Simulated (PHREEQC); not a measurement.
Consider water at 75 °C with 0.043 mol/kgw HF, 0.00063 mol/kgw NH4F and 0.0002 mol/kgw H4SiO4. It is in equilibrium with CO2 at log p = -3.4 (atm). Otherwise closed; pH follows from the charge balance.

Equilibrium calculation in PHREEQC: ion-association model, wateq4f.dat.

Problem. Give the saturation index SI = log(IAP/K) of Quartz (SiO2), SiO2(a) (SiO2), Chalcedony (SiO2), before anything precipitates. Which could form?

Solution. Quartz -3.76; SiO2(a) -4.75; Chalcedony -4.06. All of them are undersaturated. (pH 2.50.)

Constants without temperature data keep their 25 °C values here. SiF6-2 is the database's only silicon fluoride.
